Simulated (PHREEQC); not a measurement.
PHREEQC input (ion-association model, phreeqc.dat):

```
SOLUTION 1
  temp 25
  units mol/kgw
  pH 7 charge
  S(6) 0.22
  K 0.22
  Ba 0.00027
END
```

Output:

```
Initial solution 1.

-----------------------------Solution composition------------------------------

	Elements           Molality       Moles

	Ba                2.700e-04   2.700e-04
	K                 2.200e-01   2.200e-01
	S(6)              2.200e-01   2.200e-01

----------------------------Description of solution----------------------------

                                       pH  =   1.181      Charge balance
                                       pe  =   4.000
    Specific Conductance (µS/cm,  25°C)  = 44217
                        Density (g/cm³)  =   1.01766
                               Volume (L)  =   1.01212
                        Activity of water  =   0.991
                 Ionic strength (mol/kgw)  =   3.498e-01
                       Mass of water (kg)  =   1.000e+00
                 Total alkalinity (eq/kg)  =  -2.195e-01
                       Temperature (°C)  =  25.00
                  Electrical balance (eq)  =   1.557e-14
 Percent error, 100*(Cat-|An|)/(Cat+|An|)  =   0.00
                               Iterations  =   9
                                  Total H  = 1.112319e+02
                                  Total O  = 5.638622e+01

----------------------------Distribution of species----------------------------

                                               Log       Log       Log    mole V
   Species          Molality    Activity  Molality  Activity     Gamma  cm³/mol

   H+              8.483e-02   6.589e-02    -1.071    -1.181    -0.110      0.00
   OH-             2.303e-13   1.523e-13   -12.638   -12.817    -0.180     -3.20
   H2O             5.551e+01   9.914e-01     1.744    -0.004     0.000     18.07
Ba            2.700e-04
   BaSO4           1.694e-04   1.836e-04    -3.771    -3.736     0.035     (0)
   Ba+2            1.006e-04   2.384e-05    -3.997    -4.623    -0.625    -11.44
   BaOH+           1.729e-17   1.215e-17   -16.762   -16.915    -0.153     (0)
H(0)          5.671e-14
   H2              2.836e-14   3.074e-14   -13.547   -13.512     0.035     28.61
K             2.200e-01
   K+              1.997e-01   1.337e-01    -0.700    -0.874    -0.174      9.46
   KSO4-           2.026e-02   1.443e-02    -1.693    -1.841    -0.147     34.63
O(0)          0.000e+00
   O2              0.000e+00   0.000e+00   -65.398   -65.363     0.035     30.40
S(6)          2.200e-01
   HSO4-           1.346e-01   9.842e-02    -0.871    -1.007    -0.136     40.78
   SO4-2           6.495e-02   1.536e-02    -1.187    -1.813    -0.626     16.63
   KSO4-           2.026e-02   1.443e-02    -1.693    -1.841    -0.147     34.63
   BaSO4           1.694e-04   1.836e-04    -3.771    -3.736     0.035     (0)

------------------------------Saturation indices-------------------------------

  Phase               SI** log IAP   log K(298 K,   1 atm)

  Barite            3.41     -6.44   -9.84  BaSO4
  H2(g)           -10.41    -13.51   -3.10  H2
  H2O(g)           -1.51     -0.00    1.50  H2O
  O2(g)           -62.47    -65.36   -2.89  O2

**For a gas, SI = log10(fugacity). Fugacity = pressure * phi / 1 atm.
  For ideal gases, phi = 1.
```

No solid was allowed to form. Examples of supersaturated solids here: Barite. Others may be too. Species that the database lacks are ignored. Rows of some solids may be left out of the saturation table. The pe isn't typed and stays at its default of 4, so the indices of metals, sulfur and redox gases mean little.
